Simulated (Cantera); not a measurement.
Source: NASA polynomial tables (part measured, part estimated), evaluated in Cantera. Values are per mole of reaction as written; species without (g) are pure solids or liquids, kept so even where they would boil at 1 bar. TiN: taken at fixed stoichiometry.

TiCl₄ ⇌ 2 Cl(g) + TiCl₂

```json
[
 {"T (K)": "300", "ΔH° (kJ)": "531.2", "ΔS° (J/K)": "165.1", "ΔG° (kJ)": "481.7", "log10 K": "-83.87"},
 {"T (K)": "375", "ΔH° (kJ)": "529.0", "ΔS° (J/K)": "158.4", "ΔG° (kJ)": "469.6", "log10 K": "-65.41"},
 {"T (K)": "385", "ΔH° (kJ)": "528.7", "ΔS° (J/K)": "157.6", "ΔG° (kJ)": "468.0", "log10 K": "-63.50"},
 {"T (K)": "395", "ΔH° (kJ)": "528.4", "ΔS° (J/K)": "156.9", "ΔG° (kJ)": "466.4", "log10 K": "-61.68"},
 {"T (K)": "405", "ΔH° (kJ)": "528.1", "ΔS° (J/K)": "156.2", "ΔG° (kJ)": "464.9", "log10 K": "-59.96"},
 {"T (K)": "415", "ΔH° (kJ)": "…", "ΔS° (J/K)": "…", "ΔG° (kJ)": "…", "log10 K": "…"},
 {"T (K)": "425", "ΔH° (kJ)": "527.6", "ΔS° (J/K)": "154.9", "ΔG° (kJ)": "461.8", "log10 K": "-56.75"},
 {"T (K)": "435", "ΔH° (kJ)": "527.3", "ΔS° (J/K)": "154.3", "ΔG° (kJ)": "460.2", "log10 K": "-55.26"},
 {"T (K)": "445", "ΔH° (kJ)": "…", "ΔS° (J/K)": "…", "ΔG° (kJ)": "…", "log10 K": "…"},
 {"T (K)": "455", "ΔH° (kJ)": "…", "ΔS° (J/K)": "…", "ΔG° (kJ)": "…", "log10 K": "…"},
 {"T (K)": "465", "ΔH° (kJ)": "526.5", "ΔS° (J/K)": "152.5", "ΔG° (kJ)": "455.6", "log10 K": "-51.18"},
 {"T (K)": "475", "ΔH° (kJ)": "…", "ΔS° (J/K)": "…", "ΔG° (kJ)": "…", "log10 K": "…"}
]
```

Question: Some entries are withheld; supply them.

Answer: 
- 415, ΔH° (kJ): 527.9
- 415, ΔS° (J/K): 155.5
- 415, ΔG° (kJ): 463.3
- 415, log10 K: -58.31
- 445, ΔH° (kJ): 527.1
- 445, ΔS° (J/K): 153.7
- 445, ΔG° (kJ): 458.7
- 445, log10 K: -53.84
- 455, ΔH° (kJ): 526.8
- 455, ΔS° (J/K): 153.1
- 455, ΔG° (kJ): 457.1
- 455, log10 K: -52.48
- 475, ΔH° (kJ): 526.3
- 475, ΔS° (J/K): 151.9
- 475, ΔG° (kJ): 454.1
- 475, log10 K: -49.93
